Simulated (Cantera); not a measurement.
Reactions in the system H-Li-O

Cantera with NASA thermochemical tables; ideal gases at 1 bar, condensed phases pure. Values are per mole of reaction as written; species without (g) are pure solids or liquids, kept so even where they would boil at 1 bar.

2 LiOH + O(g) = Li2O + H2O2(g)

| T (K) | ΔH° (kJ) | ΔS° (J/K) | ΔG° (kJ) | log10 K | condensed phases |
|---|---|---|---|---|---|
| 700 | -25.8 | 1.4 | -26.8 | 2.00 | LiOH(s), Li2O(s) |
| 725 | -26.6 | 0.3 | -26.9 | 1.93 | LiOH(s), Li2O(s) |
| 750 | -69.3 | -57.1 | -26.5 | 1.85 | LiOH(l), Li2O(s) |
| 775 | -70.8 | -59.0 | -25.1 | 1.69 | LiOH(l), Li2O(s) |
| 800 | -72.2 | -60.8 | -23.6 | 1.54 | LiOH(l), Li2O(s) |
| 825 | -73.6 | -62.5 | -22.0 | 1.40 | LiOH(l), Li2O(s) |
